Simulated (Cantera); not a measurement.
A perfectly stirred reactor is fed with 5.13 % C2H6, 20.0 % O2, 74.9 % N2, equivalence ratio 0.90, at 0.987 atm; it is adiabatic with a 575 K inlet, and is followed from long to short residence time, starting on the burning branch (τ in s: 0.06, 0.024, 0.0096, 0.0038, 0.0015, 0.00061, 0.00025, 9.9e-05, 3.9e-05).

Detailed kinetics in Cantera: GRI-Mech 3.0 (53 species, 325 reactions).

One state of this run: T (K) = 2074; x C2H6 = 1.66e-5; x O2 = 0.0333; x HCO = 3.20e-6; x HO2 = 6.45e-6; x NO = 0.000119; x NO2 = 2.25e-8. x: mole fraction; the columns are a selection and need not sum to one.

Q: Which value of τ (s) does it belong to?
(A) 0.00061
(B) 9.9e-5
(C) 0.024
(D) 0.00025

A: A, 0.00061
